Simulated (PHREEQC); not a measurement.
Part of a PHREEQC output (ion-association model, phreeqc.dat) (species under 1e-09 mol/kgw left out):

```
Initial solution 1.

-----------------------------Solution composition------------------------------

	Elements           Molality       Moles

	Cd                5.600e-02   5.600e-02
	Cl                1.583e-01   1.583e-01
	K                 4.600e-02   4.600e-02

----------------------------Description of solution----------------------------

                                       pH  =   3.688      Charge balance
                                       pe  =   4.000
    Specific Conductance (µS/cm,  25°C)  = 10107
                        Density (g/cm³)  =   1.00808
                               Volume (L)  =   1.00558
                        Activity of water  =   0.997
                 Ionic strength (mol/kgw)  =   1.138e-01
                       Mass of water (kg)  =   1.000e+00
                 Total alkalinity (eq/kg)  =  -2.500e-04
                       Temperature (°C)  =  25.00
                  Electrical balance (eq)  =   2.080e-11
 Percent error, 100*(Cat-|An|)/(Cat+|An|)  =   0.00
                               Iterations  =   7
                                  Total H  = 1.110127e+02
                                  Total O  = 5.550622e+01

----------------------------Distribution of species----------------------------

                                               Log       Log       Log    mole V
   Species          Molality    Activity  Molality  Activity     Gamma  cm³/mol

   H+              2.501e-04   2.051e-04    -3.602    -3.688    -0.086      0.00
   H2O             5.551e+01   9.965e-01     1.744    -0.002     0.000     18.07
Cd            5.600e-02
   CdCl+           3.611e-02   2.795e-02    -1.442    -1.554    -0.111      6.88
   Cd+2            1.048e-02   3.762e-03    -1.980    -2.425    -0.445    -18.05
   CdCl2           8.832e-03   9.066e-03    -2.054    -2.043     0.011     23.14
   CdCl3-          5.750e-04   4.451e-04    -3.240    -3.352    -0.111     69.61
   CdOHCl          5.465e-08   5.611e-08    -7.262    -7.251     0.011     (0)
   CdOH+           1.964e-09   1.521e-09    -8.707    -8.818    -0.111     (0)
Cl            1.583e-01
   Cl-             1.027e-01   7.781e-02    -0.988    -1.109    -0.121     18.36
   CdCl+           3.611e-02   2.795e-02    -1.442    -1.554    -0.111      6.88
   CdCl2           8.832e-03   9.066e-03    -2.054    -2.043     0.011     23.14
   CdCl3-          5.750e-04   4.451e-04    -3.240    -3.352    -0.111     69.61
   CdOHCl          5.465e-08   5.611e-08    -7.262    -7.251     0.011     (0)
K             4.600e-02
   K+              4.600e-02   3.471e-02    -1.337    -1.460    -0.122      9.26

------------------------------Saturation indices-------------------------------

  Phase               SI** log IAP   log K(298 K,   1 atm)

  Cd(OH)2          -8.70      4.95   13.65  Cd(OH)2
  H2(g)           -15.43    -18.53   -3.10  H2
  H2O(g)           -1.50     -0.00    1.50  H2O
  O2(g)           -52.44    -55.33   -2.89  O2
  Sylvite          -3.47     -2.57    0.90  KCl

**For a gas, SI = log10(fugacity). Fugacity = pressure * phi / 1 atm.
  For ideal gases, phi = 1.
```

### Question
What share of the Cd does its main species hold, and what mean charge does dissolved Cd carry?

### Answer
CdCl+ holds 64 % of the Cd; over all its species the charge per Cd is 1.01.

Precipitation was switched off in this run. Species that the database lacks are ignored. Rows of some solids may be left out of the saturation table. The pe isn't typed and stays at its default of 4, so the indices of metals, sulfur and redox gases mean little. The printed conductance leaves out ions that have no diffusion coefficient in the database.
